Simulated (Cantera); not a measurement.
A perfectly stirred reactor is fed with C2H4 : O2 : N2 = 1 : 3.8 : 14.3 (molar parts), equivalence ratio 0.79, at 8250 Torr; it is adiabatic with a 325 K inlet, and is followed from long to short residence time, starting on the burning branch (τ in s: 0.23, 0.082, 0.03, 0.011, 0.0039, 0.0014, 0.00051, 0.00018, 6.6e-05).

Cantera simulation using GRI-Mech 3.0 (53 species, 325 reactions); the numbers are that mechanism's predictions, not measurements. GRI-Mech 3.0 was tuned for natural gas; its chemistry of ethylene as a main component is partial and can be far from experiment.

Q: What does this change do: inlet temperature 325 to 400 K?

A: 
```csv
quantity,before,after
"blow-out, bracketed by the residence times tried","burning at 66.0 µs, the shortest tried","burning at 66.0 µs, the shortest tried"
x(C2H4) at τ = 0.230 s,1.70e-7,1.31e-7
x(O2) at τ = 0.230 s,0.0403,0.0398
x(H) at τ = 0.230 s,2.03e-5,3.09e-5
x(C2H) at τ = 0.230 s,7.33e-10,7.02e-10
x(H2O) at τ = 0.230 s,0.104,0.103
x(C2H4) at τ = 3.90 ms,7.69e-6,6.26e-6
x(O2) at τ = 3.90 ms,0.0421,0.0420
x(H) at τ = 3.90 ms,4.41e-5,5.56e-5
x(C2H) at τ = 3.90 ms,3.25e-8,3.29e-8
x(H2O) at τ = 3.90 ms,0.103,0.103
```
